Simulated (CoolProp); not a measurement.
The fluid at 492.2 K and 0.917 MPa is throttled through a valve to 0.227 MPa with no heat exchange. The same conditions are run with several fluids, on thermodynamics alone (safety and materials aside).

Values from CoolProp's reference Helmholtz-energy equation of state of each fluid (water: Wagner 2002; isopentane: Lemmon 2006; R115: Lemmon 2016; carbonyl sulfide: Lemmon 2006; R410A: Lemmon 2003). Blends and air are pseudo-pure fits.

```json
[
 {"fluid": "water", "temperature change (K)": "(withheld)", "final density (kg/m³)": "(withheld)"},
 {"fluid": "isopentane", "temperature change (K)": "(withheld)", "final density (kg/m³)": "(withheld)"},
 {"fluid": "R115", "temperature change (K)": "-2.6", "final density (kg/m³)": "(withheld)"},
 {"fluid": "carbonyl sulfide", "temperature change (K)": "(withheld)", "final density (kg/m³)": "3.38"},
 {"fluid": "R410A", "temperature change (K)": "(withheld)", "final density (kg/m³)": "(withheld)"}
]
```

**Question.** What belongs in the gaps?

**Answer.** 
- water, temperature change (K): -15.2
- water, final density (kg/m³): 1.04
- isopentane, temperature change (K): -4.6
- isopentane, final density (kg/m³): 4.12
- R115, final density (kg/m³): 8.68
- carbonyl sulfide, temperature change (K): -4.5
- R410A, temperature change (K): -2.9
- R410A, final density (kg/m³): 4.07
